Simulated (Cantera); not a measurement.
Input (Python, Cantera):

```python
import numpy as np
import cantera as ct

gas = ct.Solution("gri30.yaml")
gas.TPX = 523, 51000, {'C2H6': 1, 'O2': 3.89, 'N2': 14.6}
flame = ct.FreeFlame(gas, width=0.064)
flame.set_refine_criteria(ratio=3, slope=0.08, curve=0.16)
flame.transport_model = "mixture-averaged"
flame.solve(loglevel=0, auto=True)
flame.transport_model = "multicomponent"
flame.soret_enabled = True
flame.solve(loglevel=0, refine_grid=True)
z, T = flame.grid, flame.T
thick = (T[-1] - T[0]) / np.gradient(T, z).max()
show = ['C2H6', 'O2', 'H2O2', 'C2H4', 'C2H2', 'NO']
print(f"laminar burning velocity  {flame.velocity[0] * 100:.3f} cm/s")
print(f"burnt temperature         {T[-1]:.1f} K")
print(f"thermal thickness         {thick * 1e3:.4f} mm")
print(f"grid points               {len(z)}")
z0 = z[flame.heat_release_rate.argmax()]
print(f"{'z/mm':>9s}{'T/K':>9s}{'u/(m/s)':>9s}" + "".join(f"{s:>11s}" for s in show))
rows = []
for k in (-3, -2, -1.5, -1, -0.5, -0.25, 0, 0.25, 0.5, 1, 2, 4, 8):
    zz = z0 + k * thick
    rows.append([k * thick, np.interp(zz, z, T), np.interp(zz, z, flame.velocity),
                 *(np.interp(zz, z, flame.X[gas.species_index(s)]) for s in show)])
    print(f"{rows[-1][0] * 1e3:9.3f}{rows[-1][1]:9.1f}{rows[-1][2]:9.3f}" + "".join(f"{x:11.3e}" for x in rows[-1][3:]))
```

Output:

```
laminar burning velocity  113.169 cm/s
burnt temperature         2290.2 K
thermal thickness         0.5830 mm
grid points               154
     z/mm      T/K  u/(m/s)       C2H6         O2       H2O2       C2H4       C2H2         NO
   -1.749    523.1    1.133  5.128e-02  1.995e-01  3.611e-08  2.340e-07  1.098e-08  1.011e-10
   -1.166    524.5    1.137  5.123e-02  1.992e-01  4.524e-07  3.955e-06  1.795e-07  1.295e-09
   -0.875    529.7    1.150  5.116e-02  1.986e-01  2.007e-06  2.136e-05  9.498e-07  5.971e-09
   -0.583    569.0    1.241  5.057e-02  1.951e-01  1.263e-05  2.209e-04  9.532e-06  5.244e-08
   -0.292    893.6    1.987  3.934e-02  1.664e-01  4.874e-05  2.666e-03  1.406e-04  8.661e-07
   -0.146   1288.6    2.927  1.890e-02  1.274e-01  3.464e-05  4.765e-03  4.091e-04  2.431e-06
    0.000   1678.5    3.888  1.596e-03  8.111e-02  2.153e-06  2.502e-03  6.760e-04  5.226e-06
    0.146   1829.2    4.250  7.417e-06  5.407e-02  2.823e-07  1.509e-04  1.237e-04  8.933e-06
    0.292   1866.8    4.324  7.643e-09  4.389e-02  2.189e-07  2.968e-06  4.296e-06  1.158e-05
    0.583   1909.1    4.396  7.002e-14  3.773e-02  1.954e-07  1.822e-09  4.345e-09  1.470e-05
    1.166   1965.3    4.501  1.004e-16  3.444e-02  1.577e-07  5.014e-14  1.848e-13  1.949e-05
    2.332   2036.6    4.643  3.113e-17  3.206e-02  1.192e-07  2.481e-16  4.882e-16  2.832e-05
    4.664   2117.8    4.803  4.254e-17  2.944e-02  8.778e-08  3.678e-16  7.212e-16  4.558e-05
```

Cantera simulation using GRI-Mech 3.0 (53 species, 325 reactions); the numbers are that mechanism's predictions, not measurements. Burning velocities carry a grid error of a few per cent, more on coarse grids.
